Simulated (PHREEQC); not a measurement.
Part of a PHREEQC output (ion-association model, phreeqc.dat) (species under 1e-09 mol/kgw left out):

```
Initial solution 1.

-----------------------------Solution composition------------------------------

	Elements           Molality       Moles

	S(6)              1.200e-02   1.200e-02
	Zn                1.200e-02   1.200e-02

----------------------------Description of solution----------------------------

                                       pH  =   5.810      Charge balance
                                       pe  =   4.000
    Specific Conductance (µS/cm,  20°C)  = 1479
                        Density (g/cm³)  =   1.00014
                               Volume (L)  =   1.00180
                        Activity of water  =   1.000
                 Ionic strength (mol/kgw)  =   3.185e-02
                       Mass of water (kg)  =   1.000e+00
                 Total alkalinity (eq/kg)  =   2.350e-14
                       Temperature (°C)  =  20.00
                  Electrical balance (eq)  =  -4.006e-12
 Percent error, 100*(Cat-|An|)/(Cat+|An|)  =  -0.00
                               Iterations  =   5
                                  Total H  = 1.110124e+02
                                  Total O  = 5.555422e+01

----------------------------Distribution of species----------------------------

                                               Log       Log       Log    mole V
   Species          Molality    Activity  Molality  Activity     Gamma  cm³/mol

   H+              1.776e-06   1.550e-06    -5.750    -5.810    -0.059      0.00
   OH-             5.246e-09   4.414e-09    -8.280    -8.355    -0.075     -4.16
   H2O             5.551e+01   9.997e-01     1.744    -0.000     0.000     18.05
S(6)          1.200e-02
   SO4-2           7.711e-03   4.041e-03    -2.113    -2.394    -0.281     14.33
   ZnSO4           3.784e-03   3.812e-03    -2.422    -2.419     0.003     22.58
   Zn(SO4)2-2      2.521e-04   1.302e-04    -3.598    -3.885    -0.287    -16.86
   HSO4-           6.457e-07   5.473e-07    -6.190    -6.262    -0.072     40.04
Zn            1.200e-02
   Zn+2            7.962e-03   4.184e-03    -2.099    -2.378    -0.279    -24.62
   ZnSO4           3.784e-03   3.812e-03    -2.422    -2.419     0.003     22.58
   Zn(SO4)2-2      2.521e-04   1.302e-04    -3.598    -3.885    -0.287    -16.86
   ZnOH+           2.373e-06   2.012e-06    -5.625    -5.696    -0.072     (0)
   Zn(OH)2         2.175e-08   2.191e-08    -7.663    -7.659     0.003     (0)

------------------------------Saturation indices-------------------------------

  Phase               SI** log IAP   log K(293 K,   1 atm)

  H2(g)           -19.66    -22.75   -3.09  H2
  H2O(g)           -1.63     -0.00    1.63  H2O
  O2(g)           -45.67    -48.53   -2.85  O2
  Zn(OH)2(e)       -2.26      9.24   11.50  Zn(OH)2

**For a gas, SI = log10(fugacity). Fugacity = pressure * phi / 1 atm.
  For ideal gases, phi = 1.
```

### Question
What share of the S does its main species hold, and what mean charge does dissolved S carry?

### Answer
SO4-2 holds 64 % of the S; over all its species the charge per S is -1.33.

Precipitation was switched off in this run. Rows of some solids may be left out of the saturation table. The pe isn't typed and stays at its default of 4, so the indices of metals, sulfur and redox gases mean little.
